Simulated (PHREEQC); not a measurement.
PHREEQC input (ion-association model, wateq4f.dat):

```
SOLUTION 1
  temp 70
  units mmol/kgw
  pH 7 charge
  F 34
  K 23
  Cl 4.8
END
```

Output:

```
Initial solution 1.

-----------------------------Solution composition------------------------------

	Elements           Molality       Moles

	Cl                4.800e-03   4.800e-03
	F                 3.400e-02   3.400e-02
	K                 2.300e-02   2.300e-02

----------------------------Description of solution----------------------------

                                       pH  =   3.570      Charge balance
                                       pe  =   4.000
                        Activity of water  =   0.999
                 Ionic strength (mol/kgw)  =   2.331e-02
                       Mass of water (kg)  =   1.000e+00
                 Total alkalinity (eq/kg)  =  -1.580e-02
                       Temperature (°C)  =  70.00
                  Electrical balance (eq)  =  -5.109e-14
 Percent error, 100*(Cat-|An|)/(Cat+|An|)  =  -0.00
                               Iterations  =   8
                                  Total H  = 1.110282e+02
                                  Total O  = 5.550622e+01

----------------------------Distribution of species----------------------------

                                               Log       Log       Log    mole V
   Species          Molality    Activity  Molality  Activity     Gamma  cm³/mol

   H+              3.079e-04   2.692e-04    -3.512    -3.570    -0.058      0.00
   OH-             6.755e-10   5.720e-10    -9.170    -9.243    -0.072     (0)
   H2O             5.551e+01   9.990e-01     1.744    -0.000     0.000     18.43
Cl            4.800e-03
   Cl-             4.800e-03   4.068e-03    -2.319    -2.391    -0.072     (0)
F             3.400e-02
   F-              1.742e-02   1.475e-02    -1.759    -1.831    -0.072     (0)
   HF              1.422e-02   1.430e-02    -1.847    -1.845     0.002     (0)
   HF2-            1.089e-03   9.226e-04    -2.963    -3.035    -0.072     (0)
   H2F2            9.191e-05   9.241e-05    -4.037    -4.034     0.002     (0)
H(0)          6.914e-19
   H2              3.457e-19   3.476e-19   -18.461   -18.459     0.002     (0)
K             2.300e-02
   K+              2.300e-02   1.949e-02    -1.638    -1.710    -0.072     (0)
O(0)          0.000e+00
   O2              0.000e+00   0.000e+00   -42.847   -42.845     0.002     (0)

------------------------------Saturation indices-------------------------------

  Phase               SI** log IAP   log K(343 K,   1 atm)

  H2(g)           -15.14    -18.46   -3.32  H2
  H2O(g)           -0.50     -0.00    0.50  H2O
  O2(g)           -39.76    -42.84   -3.09  O2

**For a gas, SI = log10(fugacity). Fugacity = pressure * phi / 1 atm.
  For ideal gases, phi = 1.
```

Precipitation was switched off in this run. Away from 25 °C the constants follow the database's enthalpies or fits; those with neither stay at their 25 °C values. Rows of some solids may be left out of the saturation table. The pe isn't typed and stays at its default of 4, so the indices of metals, sulfur and redox gases mean little. Solids whose constants lack an enthalpy keep their 25 °C log K in the table.
